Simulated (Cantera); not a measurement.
An isothermal, constant-pressure homogeneous reactor starts with 3.19 % C₂H₄, 0.270 % O₂, 96.5 % N₂, equivalence ratio 35, at 1598 K and 760 Torr.

Model: GRI-Mech 3.0 (53 species, 325 reactions), integrated in Cantera. GRI-Mech 3.0 was tuned for natural gas; its chemistry of ethylene as a main component is partial and can be far from experiment. GRI-Mech 3.0 stops at C3 and has no aromatics, soot or wall deposition, so with more carbon than oxygen in the feed, carbon stays in small species such as C2H2 where larger ones or solid carbon would form.

x: mole fraction; the columns are a selection and need not sum to one.

```json
[
 {"t (s)": "0.000300", "x C₂H₄": "0.0184", "x O₂": "0.00140", "x C₂H": "4.30e-7", "x H₂O₂": "7.02e-9", "x CH₃": "0.000169", "x NO₂": "6.44e-11"},
 {"t (s)": "0.000902", "x C₂H₄": "…", "x O₂": "…", "x C₂H": "…", "x H₂O₂": "…", "x CH₃": "…", "x NO₂": "1.11e-11"},
 {"t (s)": "0.00271", "x C₂H₄": "0.000458", "x O₂": "0.000178", "x C₂H": "1.35e-7", "x H₂O₂": "2.28e-10", "x CH₃": "4.11e-5", "x NO₂": "3.22e-12"},
 {"t (s)": "0.00814", "x C₂H₄": "…", "x O₂": "…", "x C₂H": "…", "x H₂O₂": "5.61e-11", "x CH₃": "…", "x NO₂": "1.55e-12"},
 {"t (s)": "0.0245", "x C₂H₄": "9.63e-5", "x O₂": "1.03e-5", "x C₂H": "3.42e-8", "x H₂O₂": "8.86e-12", "x CH₃": "1.10e-5", "x NO₂": "<1e-12"},
 {"t (s)": "0.0735", "x C₂H₄": "9.56e-5", "x O₂": "2.81e-7", "x C₂H": "2.92e-8", "x H₂O₂": "<1e-12", "x CH₃": "9.26e-6", "x NO₂": "<1e-12"},
 {"t (s)": "0.221", "x C₂H₄": "9.60e-5", "x O₂": "8.53e-12", "x C₂H": "2.91e-8", "x H₂O₂": "<1e-12", "x CH₃": "8.62e-6", "x NO₂": "<1e-12"},
 {"t (s)": "0.664", "x C₂H₄": "9.72e-5", "x O₂": "<1e-12", "x C₂H": "2.90e-8", "x H₂O₂": "<1e-12", "x CH₃": "7.34e-6", "x NO₂": "<1e-12"},
 {"t (s)": "2.00", "x C₂H₄": "9.94e-5", "x O₂": "<1e-12", "x C₂H": "2.86e-8", "x H₂O₂": "<1e-12", "x CH₃": "5.47e-6", "x NO₂": "<1e-12"},
 {"t (s)": "6.00", "x C₂H₄": "0.000102", "x O₂": "<1e-12", "x C₂H": "2.77e-8", "x H₂O₂": "<1e-12", "x CH₃": "3.48e-6", "x NO₂": "<1e-12"}
]
```

**Question.** What belongs in the gaps?

**Answer.** 
- 0.000902, x C₂H₄: 0.00436
- 0.000902, x O₂: 0.000475
- 0.000902, x C₂H: 2.52e-7
- 0.000902, x H₂O₂: 1.11e-9
- 0.000902, x CH₃: 7.95e-5
- 0.00814, x C₂H₄: 0.000110
- 0.00814, x O₂: 5.53e-5
- 0.00814, x C₂H: 6.09e-8
- 0.00814, x CH₃: 1.94e-5
